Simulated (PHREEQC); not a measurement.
PHREEQC input (ion-association model, wateq4f.dat):

```
SOLUTION 1
  temp 94
  units mol/kgw
  pH 7 charge
  Br 0.23
  N(-3) 0.23
END
```

Output (species under 1e-10 mol/kgw left out):

```
Initial solution 1.

-----------------------------Solution composition------------------------------

	Elements           Molality       Moles

	Br                2.300e-01   2.300e-01
	N(-3)             2.300e-01   2.300e-01

----------------------------Description of solution----------------------------

                                       pH  =   4.223      Charge balance
                                       pe  =   4.000
                        Activity of water  =   0.992
                 Ionic strength (mol/kgw)  =   2.300e-01
                       Mass of water (kg)  =   1.000e+00
                 Total alkalinity (eq/kg)  =  -9.787e-19
                       Temperature (°C)  =  94.00
                  Electrical balance (eq)  =   7.218e-16
 Percent error, 100*(Cat-|An|)/(Cat+|An|)  =   0.00
                               Iterations  =   9
                                  Total H  = 1.119324e+02
                                  Total O  = 5.550622e+01

----------------------------Distribution of species----------------------------

                                               Log       Log       Log    mole V
   Species          Molality    Activity  Molality  Activity     Gamma  cm³/mol

   H+              7.801e-05   5.990e-05    -4.108    -4.223    -0.115      0.00
   OH-             1.089e-08   7.189e-09    -7.963    -8.143    -0.180     (0)
   H2O             5.551e+01   9.922e-01     1.744    -0.003     0.000     18.72
Br            2.300e-01
   Br-             2.300e-01   1.625e-01    -0.638    -0.789    -0.151     (0)
N(-3)         2.300e-01
   NH4+            2.299e-01   1.625e-01    -0.638    -0.789    -0.151     (0)
   NH3             7.799e-05   7.799e-05    -4.108    -4.108     0.000     (0)

------------------------------Saturation indices-------------------------------

  Phase               SI** log IAP   log K(367 K,   1 atm)

  H2(g)           -16.45    -19.84   -3.39  H2
  H2O(g)           -0.06     -0.00    0.06  H2O
  NH3(g)           -4.75     -4.11    0.64  NH3
  O2(g)           -31.51    -34.63   -3.11  O2

**For a gas, SI = log10(fugacity). Fugacity = pressure * phi / 1 atm.
  For ideal gases, phi = 1.
```

Precipitation was switched off in this run. At this temperature some constants are extrapolated from 25 °C, and those without enthalpy data are left unchanged. Rows of some solids may be left out of the saturation table. The pe isn't typed and stays at its default of 4, so the indices of metals, sulfur and redox gases mean little. Solids whose constants lack an enthalpy keep their 25 °C log K in the table.
